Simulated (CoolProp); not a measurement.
The fluid at 411.28 K and 0.00979 MPa is throttled through a valve to 0.00321 MPa with no heat exchange. The same conditions are run with several fluids, on thermodynamics alone (safety and materials aside).

The numbers come from the reference Helmholtz-energy equation of state of each fluid (decamethylcyclopentasiloxane (D5): Thol 2019; normal hydrogen: Leachman 2009; isobutene: Lemmon 2005; n-perfluoropentane: Gao 2022; R1234ze(Z): Akasaka 2019) in CoolProp.

| fluid | temperature change (K) | final density (kg/m³) |
|---|---|---|
| decamethylcyclopentasiloxane (D5) | … | 0.350 |
| normal hydrogen | … | … |
| isobutene | -0.1 | … |
| n-perfluoropentane | -0.1 | 0.271 |
| R1234ze(Z) | -0.1 | … |

Problem. Some entries are withheld; supply them.

Solution. 
- decamethylcyclopentasiloxane (D5), temperature change (K): -0.2
- normal hydrogen, temperature change (K): +0.0
- normal hydrogen, final density (kg/m³): 0.00189
- isobutene, final density (kg/m³): 0.0527
- R1234ze(Z), final density (kg/m³): 0.107
